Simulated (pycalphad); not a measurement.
Computed with pycalphad from the COST 507 light-alloy database (1999), at 1 atm. The data set is of 1999 and partly superseded.

## Al-4.86Si-0.7C (at.%): equilibrium cooling sequence

```tsv
T (K)	phases above	phases below
1279.1	AL4C3 + liquid	AL4C3 + AL8SIC7 + liquid
1272.6	AL4C3 + AL8SIC7 + liquid	AL8SIC7 + liquid
902.6	AL8SIC7 + liquid	AL8SIC7 + fcc + liquid
877.7	AL8SIC7 + fcc + liquid	AL4SIC4 + fcc + liquid
850.1	AL4SIC4 + fcc + liquid	AL4SIC4 + diamond (Si) + fcc
698 ± 1	AL4SIC4 + diamond (Si) + fcc	AL8SIC7 + diamond (Si) + fcc
```

Changes were sought between steps of 50 K, so a narrower field can be missed. At the top of the range, 1850 K, the alloy is not yet fully liquid: it holds liquid + AL4C3.

Database names, with the compositions (at.%) that they take in these runs: AL4C3: Al 57 C 43; AL8SIC7: Al 50 C 44 Si 6; AL4SIC4: Al 44 C 44 Si 11.
